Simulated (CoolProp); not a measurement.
A single-stage vapour-compression cycle with CF3OCH3 (HFE-143m): evaporating at 269.15 K (dew point), condensing at 301.15 K (bubble point), superheat 8 K, subcooling 0 K, compressor efficiency 0.75, no pressure losses. Each further row changes one setting.

The numbers come from the reference Helmholtz-energy equation of state, Akasaka 2012 in CoolProp.

```csv
case,cooling COP,pressure ratio,discharge temperature (K),refrigerating effect (kJ/kg),volumetric capacity (kJ/m³)
as stated,5.40,2.82,317.1,163,1690
evaporating temperature 274.15 K,6.66,2.36,315.5,166,2060
condensing temperature 296.15 K,6.58,2.44,311.2,170,1770
subcooling 5 K,5.64,2.82,317.1,170,1770
superheat 18 K,5.45,2.82,327.3,172,1710
compressor efficiency 0.65,4.68,2.82,321.4,163,1690
```
